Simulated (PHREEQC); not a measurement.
PHREEQC input (ion-association model, wateq4f.dat):

```
SOLUTION 1
  temp 25
  units mol/kgw
  pH 7 charge
  N(5) 0.132
  Cu(2) 0.066
  S(6) 0.022
  C(4) 1 CO2(g) -3.4
END
```

Output (species under 1e-12 mol/kgw left out):

```
Initial solution 1.

-----------------------------Solution composition------------------------------

	Elements           Molality       Moles

	C(4)              1.289e-05   1.289e-05  Equilibrium with CO2(g)
	Cu(2)             6.600e-02   6.600e-02
	N(5)              1.320e-01   1.320e-01
	S(6)              2.200e-02   2.200e-02

----------------------------Description of solution----------------------------

                                       pH  =   1.541      Charge balance
                                       pe  =   4.000
                        Activity of water  =   0.996
                 Ionic strength (mol/kgw)  =   2.196e-01
                       Mass of water (kg)  =   1.000e+00
                 Total alkalinity (eq/kg)  =  -4.400e-02
                       Total CO2 (mol/kg)  =   1.289e-05
                       Temperature (°C)  =  25.00
                  Electrical balance (eq)  =   8.370e-12
 Percent error, 100*(Cat-|An|)/(Cat+|An|)  =   0.00
                               Iterations  =  11
                                  Total H  = 1.110564e+02
                                  Total O  = 5.599024e+01

----------------------------Distribution of species----------------------------

                                               Log       Log       Log    mole V
   Species          Molality    Activity  Molality  Activity     Gamma  cm³/mol

   H+              3.628e-02   2.881e-02    -1.440    -1.541    -0.100      0.00
   H2O             5.551e+01   9.958e-01     1.744    -0.002     0.000     18.07
C(4)          1.289e-05
   CO2             1.289e-05   1.355e-05    -4.890    -4.868     0.022     (0)
   CuHCO3+         2.631e-09   1.954e-09    -8.580    -8.709    -0.129     (0)
   HCO3-           2.814e-10   2.084e-10    -9.551    -9.681    -0.131     (0)
Cu(2)         6.600e-02
   Cu+2            5.877e-02   1.871e-02    -1.231    -1.728    -0.497     (0)
   CuSO4           7.232e-03   7.607e-03    -2.141    -2.119     0.022     (0)
   CuOH+           9.094e-09   6.468e-09    -8.041    -8.189    -0.148     (0)
   CuHCO3+         2.631e-09   1.954e-09    -8.580    -8.709    -0.129     (0)
   Cu2(OH)2+2      6.015e-11   1.831e-11   -10.221   -10.737    -0.517     (0)
N(5)          1.320e-01
   NO3-            1.320e-01   9.059e-02    -0.879    -1.043    -0.164     (0)
S(6)          2.200e-02
   HSO4-           7.719e-03   5.576e-03    -2.112    -2.254    -0.141     (0)
   CuSO4           7.232e-03   7.607e-03    -2.141    -2.119     0.022     (0)
   SO4-2           7.049e-03   1.991e-03    -2.152    -2.701    -0.549     (0)

------------------------------Saturation indices-------------------------------

  Phase               SI** log IAP   log K(298 K,   1 atm)

  Antlerite       -10.02     -1.73    8.29  Cu3(OH)4SO4
  Azurite         -22.14    -18.39    3.75  Cu3(OH)2(CO3)2
  Brochantite     -15.72     -0.38   15.34  Cu4(OH)6SO4
  Chalcanthite     -1.80     -4.44   -2.64  CuSO4:5H2O
  CO2(g)           -3.40     -4.87   -1.47  CO2
  Cu(OH)2          -7.29      1.35    8.64  Cu(OH)2
  Cu2(OH)3NO3      -9.12      0.12    9.24  Cu2(OH)3NO3
  CuCO3           -10.57    -20.20   -9.63  CuCO3
  CuOCuSO4        -14.61     -3.08   11.53  CuO:CuSO4
  CuSO4            -7.44     -4.43    3.01  CuSO4
  H2(g)           -11.08    -14.23   -3.15  H2
  H2O(g)           -1.51     -0.00    1.51  H2O
  Langite         -17.17     -0.38   16.79  Cu4(OH)6SO4:H2O
  Malachite       -13.67     -8.52    5.15  Cu2(OH)2CO3
  O2(g)           -61.03    -63.92   -2.89  O2
  Tenorite         -6.27      1.35    7.62  CuO

**For a gas, SI = log10(fugacity). Fugacity = pressure * phi / 1 atm.
  For ideal gases, phi = 1.
```

Precipitation was switched off in this run. Rows of some solids may be left out of the saturation table. The pe isn't typed and stays at its default of 4, so the indices of metals, sulfur and redox gases mean little.
